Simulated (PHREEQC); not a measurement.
Synthetic water in mg/kgw, 20 °C, pH 7.66:

| constituent | mg/kgw |
|---|---|
| Na | 1890 |
| K | 138 |
| Ca | 75.7 |
| Mg | 32.7 |
| Cl | 2040 |
| S(6) as SO4 | 1890 |
| Alkalinity as HCO3 | 13.1 |
| Ba | 2.75 |

Cl is adjusted to close the charge balance.
Valence states are taken as typed.

Equilibrium calculation in PHREEQC: Pitzer model, pitzer.dat.

Precipitation was switched off in this run.

Problem. Predict the specific conductance.

Solution. specific conductance 8300 µS/cm.

Problem. In which forms is C present?

Solution. HCO3- 95 %, CO2 4.1 % of the C.

Saturation is exceeded, for instance for Barite; the values hold only as long as no solid forms. Species that the database lacks are ignored.
